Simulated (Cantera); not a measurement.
Premixed flame

A freely propagating, adiabatic, planar premixed flame of 6.70 % C₂H₆, 19.6 % O₂, 73.7 % N₂, equivalence ratio 1.2, unburnt at 575 K and 6.42 atm; multicomponent transport, grid criteria slope 0.08 and curve 0.16, no radiation.

Computed with Cantera and GRI-Mech 3.0 (53 species, 325 reactions). Burning velocities carry a grid error of a few per cent, more on coarse grids.

| z (mm) | T (K) | u (m/s) | x C₂H₆ | x O₂ | x CO | x OH | x C₂H₄ | x O |
|---|---|---|---|---|---|---|---|---|
| -0.193 | 576 | 0.808 | 0.0669 | 0.195 | 1.82e-5 | <1e-8 | 1.45e-6 | <1e-8 |
| -0.129 | 579 | 0.815 | 0.0667 | 0.194 | 0.000129 | <1e-8 | 1.31e-5 | <1e-8 |
| -0.0964 | 592 | 0.837 | 0.0663 | 0.192 | 0.000565 | <1e-8 | 7.14e-5 | <1e-8 |
| -0.0643 | 677 | 0.967 | 0.0638 | 0.183 | 0.00364 | <1e-8 | 0.000649 | <1e-8 |
| -0.0321 | 1111 | 1.64 | 0.0433 | 0.139 | 0.0230 | 1.04e-5 | 0.00548 | 9.59e-7 |
| -0.0161 | 1533 | 2.31 | 0.0167 | 0.0926 | 0.0464 | 0.000179 | 0.00852 | 3.63e-5 |
| 0 | 1928 | 2.96 | 0.000878 | 0.0450 | 0.0700 | 0.00155 | 0.00316 | 0.000370 |
| 0.0161 | 2120 | 3.26 | 2.99e-6 | 0.0184 | 0.0736 | 0.00424 | 0.000153 | 0.000951 |
| 0.0321 | 2188 | 3.35 | <1e-8 | 0.00851 | 0.0670 | 0.00570 | 2.58e-6 | 0.00121 |
| 0.0643 | 2247 | 3.42 | <1e-8 | 0.00364 | 0.0590 | 0.00571 | <1e-8 | 0.000984 |
| 0.129 | 2302 | 3.49 | <1e-8 | 0.00178 | 0.0556 | 0.00451 | <1e-8 | 0.000541 |
| 0.257 | 2344 | 3.54 | <1e-8 | 0.000785 | 0.0547 | 0.00308 | <1e-8 | 0.000232 |
| 0.514 | 2369 | 3.58 | <1e-8 | 0.000297 | 0.0543 | 0.00194 | <1e-8 | 8.72e-5 |
x: mole fraction of selected species; z is measured from the peak of heat release.

```json
{
  "laminar_burning_velocity": "80.6 cm/s",
  "thermal_thickness": "0.0643 mm",
  "peak x(CO)": "0.0745",
  "peak x(OH)": "0.00593",
  "peak x(C₂H₄)": "0.00853",
  "peak x(O)": "0.00121"
}
```
